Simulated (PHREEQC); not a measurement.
Part of a PHREEQC output (ion-association model, wateq4f.dat) (species under 1e-09 mol/kgw left out):

```
Initial solution 1.

-----------------------------Solution composition------------------------------

	Elements           Molality       Moles

	Cu(2)             1.160e-05   1.160e-05
	Mg                1.600e-02   1.600e-02
	S(6)              1.160e-01   1.160e-01

----------------------------Description of solution----------------------------

                                       pH  =   1.108      Charge balance
                                       pe  =   4.000
                        Activity of water  =   0.996
                 Ionic strength (mol/kgw)  =   1.360e-01
                       Mass of water (kg)  =   1.000e+00
                 Total alkalinity (eq/kg)  =  -2.000e-01
                       Temperature (°C)  =  80.00
                  Electrical balance (eq)  =   8.327e-17
 Percent error, 100*(Cat-|An|)/(Cat+|An|)  =   0.00
                               Iterations  =  10
                                  Total H  = 1.112124e+02
                                  Total O  = 5.597026e+01

----------------------------Distribution of species----------------------------

                                               Log       Log       Log    mole V
   Species          Molality    Activity  Molality  Activity     Gamma  cm³/mol

   H+              9.808e-02   7.804e-02    -1.008    -1.108    -0.099      0.00
   H2O             5.551e+01   9.962e-01     1.744    -0.002     0.000     18.54
Cu(2)         1.160e-05
   Cu+2            9.539e-06   3.145e-06    -5.020    -5.502    -0.482     (0)
   CuSO4           2.061e-06   2.126e-06    -5.686    -5.672     0.014     (0)
Mg            1.600e-02
   Mg+2            9.950e-03   3.352e-03    -2.002    -2.475    -0.473     (0)
   MgSO4           6.050e-03   6.243e-03    -2.218    -2.205     0.014     (0)
S(6)          1.160e-01
   HSO4-           1.019e-01   7.471e-02    -0.992    -1.127    -0.135     (0)
   SO4-2           8.036e-03   2.403e-03    -2.095    -2.619    -0.524     (0)
   MgSO4           6.050e-03   6.243e-03    -2.218    -2.205     0.014     (0)
   CuSO4           2.061e-06   2.126e-06    -5.686    -5.672     0.014     (0)

------------------------------Saturation indices-------------------------------

  Phase               SI** log IAP   log K(353 K,   1 atm)

  Antlerite       -22.99    -14.70    8.29  Cu3(OH)4SO4
  Brochantite     -33.33    -17.99   15.34  Cu4(OH)6SO4
  Brucite         -14.01     -0.26   13.75  Mg(OH)2
  Chalcanthite     -5.65     -8.13   -2.48  CuSO4:5H2O
  Cu(OH)2         -10.19     -3.29    6.90  Cu(OH)2
  CuOCuSO4        -18.88    -11.41    7.47  CuO:CuSO4
  CuSO4            -9.06     -8.12    0.94  CuSO4
  Epsomite         -3.29     -5.11   -1.82  MgSO4:7H2O
  H2(g)           -10.22    -13.57   -3.35  H2
  H2O(g)           -0.31     -0.00    0.31  H2O
  Langite         -30.26    -17.99   12.27  Cu4(OH)6SO4:H2O
  O2(g)           -47.16    -50.27   -3.11  O2
  Tenorite         -9.17     -3.29    5.88  CuO

**For a gas, SI = log10(fugacity). Fugacity = pressure * phi / 1 atm.
  For ideal gases, phi = 1.
```

Q: What share of the S does its main species hold, and what mean charge does dissolved S carry?

A: HSO4- holds 88 % of the S; over all its species the charge per S is -1.02.

No solid was allowed to form. Complexes and solids missing from the database can't appear. At this temperature some constants are extrapolated from 25 °C, and those without enthalpy data are left unchanged. Rows of some solids may be left out of the saturation table. The pe isn't typed and stays at its default of 4, so the indices of metals, sulfur and redox gases mean little. Solids whose constants lack an enthalpy keep their 25 °C log K in the table.
